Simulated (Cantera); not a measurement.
What does this Cantera script print?

```python
import numpy as np
import cantera as ct

gas_names = """
    HF SF6 H2S
""".split()
cond_names = """
    CaS(s) Ca(a) Ca(b) Ca(L)
""".split()


def load(file, names, dense=False):
    # The tables refer to 1 bar. Condensed volumes are neglected.
    table = {s.name: s for s in ct.Species.list_from_file(file)}
    out = []
    for n in names:
        d = dict(table[n].input_data)
        d["thermo"] = dict(d["thermo"], **{"reference-pressure": 1e5})
        if dense:
            d["equation-of-state"] = {"model": "constant-volume", "density": "1e6 g/cm^3"}
        out.append(ct.Species.from_dict(d))
    return out


species = {s.name: s for s in load("nasa_gas.yaml", gas_names) + load("nasa_condensed.yaml", cond_names)}
# Each term lists the table entries of one substance; the one whose range holds T is used.
reactions = {
    '4 CaS + 6 HF(g) = SF6(g) + 3 H2S(g) + 4 Ca':
        [(-4, ['CaS(s)']), (-6, ['HF']), (1, ['SF6']), (3, ['H2S']), (4, ['Ca(a)', 'Ca(b)', 'Ca(L)'])],
}


def pick(names, T):
    return next(species[n] for n in names if species[n].thermo.min_temp <= T <= species[n].thermo.max_temp)


results = []
for label, terms in reactions.items():
    print(label)
    print("     T/K   dH/kJ  dS/(J/K)   dG/kJ   log10 K")
    for T in [750, 775, 800, 825, 850]:
        used = [(nu, pick(names, T)) for nu, names in terms]
        dH = sum(nu * s.thermo.h(T) for nu, s in used) / 1e6
        dS = sum(nu * s.thermo.s(T) for nu, s in used) / 1e3
        dG = dH - T * dS / 1e3
        logK = -dG * 1e6 / (ct.gas_constant * T * np.log(10))
        results.append((label, T, dH, dS, dG, logK, [s.name for _, s in used]))
        print(f"{T:8g} {dH:8.1f} {dS:8.1f} {dG:8.1f} {logK:8.2f}")
```

It prints:

```
4 CaS + 6 HF(g) = SF6(g) + 3 H2S(g) + 4 Ca
     T/K   dH/kJ  dS/(J/K)   dG/kJ   log10 K
     750   2240.4   -209.3   2397.4  -166.97
     775   2240.4   -209.3   2402.6  -161.93
     800   2240.5   -209.2   2407.9  -157.21
     825   2240.6   -209.1   2413.1  -152.78
     850   2240.8   -208.9   2418.3  -148.61
```

Source: NASA polynomial tables (part measured, part estimated), evaluated in Cantera. Condensed species are held in their standard states even where they would react or evaporate.
